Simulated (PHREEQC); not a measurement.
Hard or scaling water

A solution holds 0.0011 mol CaSO4 and 0.0031 mol NaF per kg of water, at 25 °C. Closed to the air; pH follows from the charge balance.

Model: ion-association model, phreeqc.dat, run in PHREEQC.

Q: Give the saturation index SI = log(IAP/K) of Fluorite (CaF2), Gypsum (CaSO4:2H2O), before anything precipitates. Which could form?

A: Fluorite +2.36; Gypsum -1.72. Supersaturated: Fluorite. (pH 7.34.)
